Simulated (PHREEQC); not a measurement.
Model water analysis in mg/kgw, 20 °C, pH 7.44, pe 12.3: Na 36.1; K 18.4; Ca 346; Mg 34.1; Cl 117; S(6) as SO4 523; Alkalinity as HCO3 475; Br 3.52; Ba 2.75; B 0.369; Cu(2) 5.47.

Valence states are taken as typed.

Computed with PHREEQC (ion-association model, wateq4f.dat).

```yaml
ionic_strength: 0.0300 mol/kgw
charge_balance_error: 0.8 %
```

```json
[
 {"species": "HCO3-", "molality": "0.00714", "activity": "0.00612", "log γ": "-0.067"},
 {"species": "Ca+2", "molality": "0.00688", "activity": "0.00371", "log γ": "-0.268"},
 {"species": "SO4-2", "molality": "0.00377", "activity": "0.00200", "log γ": "-0.274"},
 {"species": "Cl-", "molality": "0.00330", "activity": "0.00279", "log γ": "-0.073"},
 {"species": "Na+", "molality": "0.00155", "activity": "0.00132", "log γ": "-0.069"},
 {"species": "CaSO4", "molality": "0.00140", "activity": "0.00141", "log γ": "0.003"},
 {"species": "Mg+2", "molality": "0.00110", "activity": "0.000604", "log γ": "-0.261"},
 {"species": "CO2", "molality": "0.000532", "activity": "0.000536", "log γ": "0.003"},
 {"species": "K+", "molality": "0.000465", "activity": "0.000393", "log γ": "-0.073"},
 {"species": "CaHCO3+", "molality": "0.000309", "activity": "0.000266", "log γ": "-0.065"},
 {"species": "MgSO4", "molality": "0.000247", "activity": "0.000249", "log γ": "0.003"},
 {"species": "CuCO3", "molality": "5.39e-5", "activity": "5.42e-5", "log γ": "0.003"}
]
```

This is a speciation only: nothing precipitates in the calculation. Saturation is exceeded, for instance for Barite, Malachite; the values hold only as long as no solid forms. The database's constant for dissolved Cu(OH)2 is higher than later reviews accept.
